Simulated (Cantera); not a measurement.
Cantera with NASA thermochemical tables; ideal gases at 1 bar, condensed phases pure. Values are per mole of reaction as written; species without (g) are pure solids or liquids, kept so even where they would boil at 1 bar.

2 H(g) + Mg + 2 O(g) = Mg(OH)₂

```csv
T (K),ΔH° (kJ),ΔS° (J/K),ΔG° (kJ),log10 K
500,-1863.1,-531.8,-1597.2,166.86
550,…,…,…,…
600,-1864.0,-533.5,-1543.9,134.41
650,…,…,…,…
700,-1864.7,-534.5,-1490.5,111.22
```

Question: Some entries are withheld; supply them.

Answer: 
- 550, ΔH° (kJ): -1863.6
- 550, ΔS° (J/K): -532.8
- 550, ΔG° (kJ): -1570.6
- 550, log10 K: 149.16
- 650, ΔH° (kJ): -1864.4
- 650, ΔS° (J/K): -534.1
- 650, ΔG° (kJ): -1517.2
- 650, log10 K: 121.93
